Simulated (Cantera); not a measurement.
A perfectly stirred reactor is fed with 0.546 % CH₂O, 0.199 % O₂, 99.3 % N₂, at 420000 Pa; it is held at 1300 K, and followed from long to short residence time.

Detailed kinetics in Cantera: GRI-Mech 3.0 (53 species, 325 reactions).

x: mole fraction; the columns are a selection and need not sum to one.

```csv
τ (s),x CH₂O,x O₂,x H₂O₂,x H₂O,x H₂
24,6.20e-8,9.43e-7,3.83e-12,0.00234,0.00309
4.8,1.43e-7,2.17e-6,1.01e-11,0.00236,0.00308
0.94,3.36e-7,5.10e-6,2.71e-11,0.00239,0.00304
0.19,7.89e-7,1.20e-5,7.73e-11,0.00245,0.00296
0.037,___,___,2.65e-10,0.00257,0.00281
0.0072,5.47e-6,8.18e-5,1.12e-9,0.00271,0.00261
0.0014,1.97e-5,0.000273,5.40e-9,0.00268,0.00259
0.00028,___,___,___,___,0.00279
```

Some entries are withheld; supply them.


- 0.037, x CH₂O: 1.97e-6
- 0.037, x O₂: 2.98e-5
- 0.00028, x CH₂O: 0.00217
- 0.00028, x O₂: 0.00171
- 0.00028, x H₂O₂: 3.83e-6
- 0.00028, x H₂O: 0.000461
